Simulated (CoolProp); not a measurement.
The fluid at 298.15 K and 2.97 MPa flows at 1 m/s in a round tube of 2 mm bore and 15 µm roughness, fully developed (64/Re and Nu = 3.66 if laminar; Colebrook and Gnielinski if turbulent). The same conditions are run with several fluids, on thermodynamics alone (safety and materials aside).

The numbers come from the reference Helmholtz-energy equation of state of each fluid (R507A: Lemmon 2003; R1234yf: Lemmon 2022; n-hexane: Thol 2019; R123: Younglove 1994) in CoolProp. Blends and air are pseudo-pure fits.

Q: Rank R507A, R1234yf, n-hexane, R123 by Reynolds number, highest first.

A: R507A (15700), R1234yf (14400), R123 (6790), n-hexane (4280)

```json
[
 {"fluid": "R507A", "Darcy friction factor": "0.0385", "pressure drop (Pa/m)": "10300", "heat-transfer coefficient (W/(m² K))": "3680", "mass flow (kg/h)": "12.1"},
 {"fluid": "R1234yf", "Darcy friction factor": "0.0389", "pressure drop (Pa/m)": "10800", "heat-transfer coefficient (W/(m² K))": "3340", "mass flow (kg/h)": "12.5"},
 {"fluid": "n-hexane", "Darcy friction factor": "0.0463", "pressure drop (Pa/m)": "7620", "heat-transfer coefficient (W/(m² K))": "2110", "mass flow (kg/h)": "7.44"},
 {"fluid": "R123", "Darcy friction factor": "0.0427", "pressure drop (Pa/m)": "15700", "heat-transfer coefficient (W/(m² K))": "2250", "mass flow (kg/h)": "16.6"}
]
```

Transport values come from each fluid's own correlations; those of R1234yf are estimates that may be off by 10 % or more.
